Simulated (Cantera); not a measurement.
An isothermal, constant-pressure homogeneous reactor starts with C2H4 : O2 : N2 = 0.02 : 0.0035 : 1 (molar parts), at 1400 K and 9.87 atm.

Detailed kinetics in Cantera: GRI-Mech 3.0 (53 species, 325 reactions). GRI-Mech 3.0 was tuned for natural gas; its chemistry of ethylene as a main component is partial and can be far from experiment. GRI-Mech 3.0 stops at C3 and has no aromatics, soot or wall deposition, so with more carbon than oxygen in the feed, carbon stays in small species such as C2H2 where larger ones or solid carbon would form.

x: mole fraction; the columns are a selection and need not sum to one.

```csv
t (s),x C2H4,x O2,x CH2,x HO2,x CO2,x OH
3.00e-6,0.0195,0.00342,<1e-12,1.69e-10,<1e-12,1.14e-11
1.61e-5,0.0195,0.00342,6.44e-12,3.92e-8,1.83e-11,1.17e-9
8.66e-5,0.0156,0.00174,(withheld),6.28e-6,3.01e-5,1.11e-6
0.000465,0.0114,0.000382,(withheld),6.82e-7,7.49e-5,6.04e-8
0.00250,0.00758,5.24e-5,(withheld),5.49e-8,8.84e-5,4.26e-9
0.0134,0.00388,3.85e-6,8.41e-10,1.73e-9,9.16e-5,7.72e-10
0.0721,0.00195,5.91e-8,2.11e-11,1.54e-11,9.39e-5,4.04e-10
0.387,0.00168,<1e-12,1.84e-11,<1e-12,0.000103,3.67e-10
2.08,0.00152,<1e-12,1.87e-11,<1e-12,0.000134,3.10e-10
11.2,0.00137,<1e-12,1.84e-11,<1e-12,0.000171,2.33e-10
60.0,0.00138,<1e-12,1.47e-11,<1e-12,8.51e-5,1.00e-10
```

Task: Some entries are withheld; supply them.

Result: 
- 8.66e-5, x CH2: 7.30e-7
- 0.000465, x CH2: 1.39e-7
- 0.00250, x CH2: 2.33e-8
